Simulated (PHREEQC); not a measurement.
PHREEQC input (ion-association model, phreeqc.dat):

```
SOLUTION 1
  temp 20
  units mmol/kgw
  pH 7 charge
  P 50
  B 20
  Na 10
END
```

Output (species under 1e-12 mol/kgw left out):

```
Initial solution 1.

-----------------------------Solution composition------------------------------

	Elements           Molality       Moles

	B                 2.000e-02   2.000e-02
	Na                1.000e-02   1.000e-02
	P                 5.000e-02   5.000e-02

----------------------------Description of solution----------------------------

                                       pH  =   1.974      Charge balance
                                       pe  =   4.000
    Specific Conductance (µS/cm,  20°C)  = 4333
                        Density (g/cm³)  =   1.00173
                               Volume (L)  =   1.00462
                        Activity of water  =   0.998
                 Ionic strength (mol/kgw)  =   2.197e-02
                       Mass of water (kg)  =   1.000e+00
                 Total alkalinity (eq/kg)  =  -4.000e-02
                       Temperature (°C)  =  20.00
                  Electrical balance (eq)  =  -2.162e-11
 Percent error, 100*(Cat-|An|)/(Cat+|An|)  =  -0.00
                               Iterations  =  11
                                  Total H  = 1.112124e+02
                                  Total O  = 5.576622e+01

----------------------------Distribution of species----------------------------

                                               Log       Log       Log    mole V
   Species          Molality    Activity  Molality  Activity     Gamma  cm³/mol

   H+              1.197e-02   1.061e-02    -1.922    -1.974    -0.052      0.00
   H2O             5.551e+01   9.984e-01     1.744    -0.001     0.000     18.05
B             2.000e-02
   H3BO3           2.000e-02   2.010e-02    -1.699    -1.697     0.002     38.83
   H2BO3-          1.146e-09   9.933e-10    -8.941    -9.003    -0.062     (0)
Na            1.000e-02
   Na+             1.000e-02   8.694e-03    -2.000    -2.061    -0.061     -1.59
   NaHPO4-         2.117e-09   1.847e-09    -8.674    -8.734    -0.059     35.09
P             5.000e-02
   H3PO4           2.803e-02   2.818e-02    -1.552    -1.550     0.002     47.12
   H2PO4-          2.197e-02   1.916e-02    -1.658    -1.718    -0.059     33.45
   HPO4-2          1.899e-07   1.089e-07    -6.722    -6.963    -0.241      7.27
   NaHPO4-         2.117e-09   1.847e-09    -8.674    -8.734    -0.059     35.09

------------------------------Saturation indices-------------------------------

  Phase               SI** log IAP   log K(293 K,   1 atm)

  H2(g)           -11.99    -15.08   -3.09  H2
  H2O(g)           -1.63     -0.00    1.63  H2O
  O2(g)           -61.02    -63.87   -2.85  O2

**For a gas, SI = log10(fugacity). Fugacity = pressure * phi / 1 atm.
  For ideal gases, phi = 1.
```

This is a speciation only: nothing precipitates in the calculation. Rows of some solids may be left out of the saturation table. The pe isn't typed and stays at its default of 4, so the indices of metals, sulfur and redox gases mean little.
